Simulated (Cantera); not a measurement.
Source: NASA polynomial tables (part measured, part estimated), evaluated in Cantera. Values are per mole of reaction as written; species without (g) are pure solids or liquids, kept so even where they would boil at 1 bar.

KHF2 → HF(g) + K + F(g)

```
T (K)  ΔH° (kJ)  ΔS° (J/K)  ΔG° (kJ)  log10 K  condensed phases
-----  --------  ---------  --------  -------  ----------------
300           …          …         …        …     KHF2(s), K(s)
525       721.2      260.4     584.5   -58.15     KHF2(l), K(l)
625       718.9      256.4     558.7   -46.69     KHF2(l), K(l)
725       716.5      252.8     533.2   -38.42     KHF2(l), K(l)
825           …          …         …        …     KHF2(l), K(l)
925       711.8      247.1     483.3   -27.29     KHF2(l), K(l)
1025          …          …         …        …     KHF2(l), K(l)
1125      707.4      242.8     434.3   -20.16     KHF2(l), K(l)
1225      705.4      241.1     410.1   -17.49     KHF2(l), K(l)
1325      703.6      239.6     386.1   -15.22     KHF2(l), K(l)
```

**Question.** Fill in the missing entries.

**Answer.** 
- 300, ΔH° (kJ): 738.1
- 300, ΔS° (J/K): 293.1
- 300, ΔG° (kJ): 650.2
- 300, log10 K: -113.21
- 825, ΔH° (kJ): 714.2
- 825, ΔS° (J/K): 249.8
- 825, ΔG° (kJ): 508.1
- 825, log10 K: -32.17
- 1025, ΔH° (kJ): 709.5
- 1025, ΔS° (J/K): 244.8
- 1025, ΔG° (kJ): 458.7
- 1025, log10 K: -23.37
